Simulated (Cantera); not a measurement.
**Ignition delay**

Mixture: 10.6 % C₂H₄, 18.7 % O₂, 70.6 % N₂, equivalence ratio 1.7, at 10.0 bar, adiabatic and at constant pressure. Ignition delay is the time to a rise of 400 K.

Detailed kinetics in Cantera: GRI-Mech 3.0 (53 species, 325 reactions). GRI-Mech 3.0 was tuned for natural gas; its chemistry of ethylene as a main component is partial and can be far from experiment.

```tsv
T0 (K)	delay (ms)
1125	5.85
1175	1.76
1225	0.507
1275	0.157
1325	0.0556
1375	0.0222
1425	0.0106
1475	0.00620
1525	0.00416
1575	0.00305
```

The apparent activation energy between 1475 and 1575 K is 140 kJ/mol.
